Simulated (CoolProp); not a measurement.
A single-stage vapour-compression cycle with R1234ze(E): evaporating at 224.15 K (dew point), condensing at 280.15 K (bubble point), superheat 0 K, subcooling 5 K, compressor efficiency 0.65, no pressure losses. Each further row changes one setting.

The numbers come from the reference Helmholtz-energy equation of state, Thol 2016 in CoolProp.

```csv
case,cooling COP,pressure ratio,discharge temperature (K),refrigerating effect (kJ/kg),volumetric capacity (kJ/m³)
as stated,2.12,12.5,312.7,147,202
evaporating temperature 229.15 K,2.44,9.42,[?],[?],271
condensing temperature 275.15 K,[?],10.5,[?],153,211
subcooling 10 K,2.21,12.5,312.7,153,211
superheat 10 K,2.13,12.5,324.2,155,203
compressor efficiency 0.55,[?],12.5,326.0,147,202
```

**Question.** Some entries are withheld; supply them.

**Answer.** 
- evaporating temperature 229.15 K, discharge temperature (K): 308.3
- evaporating temperature 229.15 K, refrigerating effect (kJ/kg): 150
- condensing temperature 275.15 K, cooling COP: 2.39
- condensing temperature 275.15 K, discharge temperature (K): 306.2
- compressor efficiency 0.55, cooling COP: 1.79
